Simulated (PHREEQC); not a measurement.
## Alkaline etch or developer: an equilibrium model

Dissolve 0.012 mol/kgw NaOH, 0.23 mol/kgw (CH3)4NCl and 0.0027 mol/kgw Na2CO3 at 20 °C. Closed to the air; pH follows from the charge balance.

Model: ion-association model, wateq4f.dat, run in PHREEQC.

Give the saturation index SI = log(IAP/K) of Halite (NaCl), Natron (Na2CO3:10H2O), before anything precipitates. Which could form?

Halite -4.26; Natron -5.46. All of them are undersaturated. (pH 12.09.)

(CH3)4N+ isn't in the database: it is added as a free cation with an ion size of 4 Å.
